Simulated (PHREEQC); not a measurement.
Part of a PHREEQC output (ion-association model, wateq4f.dat) (species under 1e-09 mol/kgw left out):

```
Initial solution 1.

-----------------------------Solution composition------------------------------

	Elements           Molality       Moles

	Si                7.900e-07   7.900e-07
	Tma               1.200e-01   1.200e-01

----------------------------Description of solution----------------------------

                                       pH  =  12.954      Charge balance
                                       pe  =   4.000
                        Activity of water  =   0.996
                 Ionic strength (mol/kgw)  =   1.200e-01
                       Mass of water (kg)  =   1.000e+00
                 Total alkalinity (eq/kg)  =   1.200e-01
                       Temperature (°C)  =  25.00
                  Electrical balance (eq)  =  -6.939e-17
 Percent error, 100*(Cat-|An|)/(Cat+|An|)  =  -0.00
                               Iterations  =  12
                                  Total H  = 1.111324e+02
                                  Total O  = 5.562622e+01

----------------------------Distribution of species----------------------------

                                               Log       Log       Log    mole V
   Species          Molality    Activity  Molality  Activity     Gamma  cm³/mol

   OH-             1.200e-01   8.971e-02    -0.921    -1.047    -0.126     (0)
   H2O             5.551e+01   9.959e-01     1.744    -0.002     0.000     18.07
Si            7.900e-07
   H2SiO4-2        4.416e-07   1.612e-07    -6.355    -6.793    -0.438     (0)
   H3SiO4-         3.482e-07   2.633e-07    -6.458    -6.580    -0.121     (0)
Tma           1.200e-01
   Tma+            1.200e-01   9.073e-02    -0.921    -1.042    -0.121     (0)

------------------------------Saturation indices-------------------------------

  Phase               SI** log IAP   log K(298 K,   1 atm)

  Chalcedony       -6.15     -9.70   -3.55  SiO2
  Cristobalite     -6.11     -9.70   -3.59  SiO2
  H2(g)           -33.91    -37.06   -3.15  H2
  H2O(g)           -1.51     -0.00    1.51  H2O
  O2(g)           -15.37    -18.27   -2.89  O2
  Quartz           -5.72     -9.70   -3.98  SiO2
  Silicagel        -6.68     -9.70   -3.02  SiO2
  SiO2(a)          -6.99     -9.70   -2.71  SiO2

**For a gas, SI = log10(fugacity). Fugacity = pressure * phi / 1 atm.
  For ideal gases, phi = 1.
```

What share of the Si does its main species hold, and what mean charge does dissolved Si carry?

H2SiO4-2 holds 56 % of the Si; over all its species the charge per Si is -1.56.

This is a speciation only: nothing precipitates in the calculation. (CH3)4N+ isn't in the database: it is added as a free cation with an ion size of 4 Å. Rows of some solids may be left out of the saturation table. The pe isn't typed and stays at its default of 4, so the indices of metals, sulfur and redox gases mean little.
